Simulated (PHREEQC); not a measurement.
Predominance of Ca at 25 °C: total Ca 3e-06 mol/kgw, S(6) 0.017, in an inert sodium salt; pH is set by adding NaOH or an inert acid, and the ionic strength runs from 0.16 to 0.47 mol/kgw over the map. No CO2 enters from the air. The second axis is log10 of total P in mol/kgw; Ca is present as Ca, under 0.21 atm of O2. Only these solids could form: Gypsum, Portlandite, Hydroxyapatite.  Each point names the form that holds most of the Ca.

The numbers come from PHREEQC with the ion-association model, wateq4f.dat.

```
log total P | pH from 1 to 9 in steps of 0.67
  -1.2 | 1111111112223
 -1.53 | 1111111111123
 -1.87 | 1111111111113
  -2.2 | 1111111111111
 -2.53 | 1111111111111
 -2.87 | 1111111111111
  -3.2 | 1111111111111
 -3.53 | 1111111111111
 -3.87 | 1111111111111
  -4.2 | 1111111111111
 -4.53 | 1111111111111
 -4.87 | 1111111111111
  -5.2 | 1111111111111
```

Key: 1 = Ca+2, 2 = CaHPO4 (aq), 3 = CaPO4-.

Phases and species missing from the database can't appear, and slow reactions may keep a real system off this map. H3PO4, which wateq4f.dat lacks, is added to it with the constant of phreeqc.dat.
